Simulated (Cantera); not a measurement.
Source: NASA polynomial tables (part measured, part estimated), evaluated in Cantera. Values are per mole of reaction as written; species without (g) are pure solids or liquids, kept so even where they would boil at 1 bar. TiN, VN, ZrN: taken at fixed stoichiometry.

2 Ti + N2(g) = 2 TiN, with ΔH° = -675.3 kJ and ΔS° = -192.6 J/K at 300 K.

### Question
How far is the shortcut ΔG° ≈ ΔH°(300 K) − T·ΔS°(300 K) from the full temperature-dependent value at 1125, 1200, 1275, 1350, 1425, 1500, 1575 K?

### Answer
| T (K) | shortcut (kJ) | full (kJ) | difference (kJ) | difference in log10 K | condensed phases |
|---|---|---|---|---|---|
| 1125 | -458.6 | -462.6 | 4.0 | -0.19 | Ti(α), TiN(s) |
| 1200 | -444.2 | -448.5 | 4.3 | -0.19 | Ti(β), TiN(s) |
| 1275 | -429.7 | -434.3 | 4.5 | -0.19 | Ti(β), TiN(s) |
| 1350 | -415.3 | -420.1 | 4.8 | -0.18 | Ti(β), TiN(s) |
| 1425 | -400.9 | -406.0 | 5.1 | -0.19 | Ti(β), TiN(s) |
| 1500 | -386.4 | -391.9 | 5.5 | -0.19 | Ti(β), TiN(s) |
| 1575 | -372.0 | -377.9 | 5.9 | -0.20 | Ti(β), TiN(s) |
The shortcut ignores heat capacities and the phase changes listed.
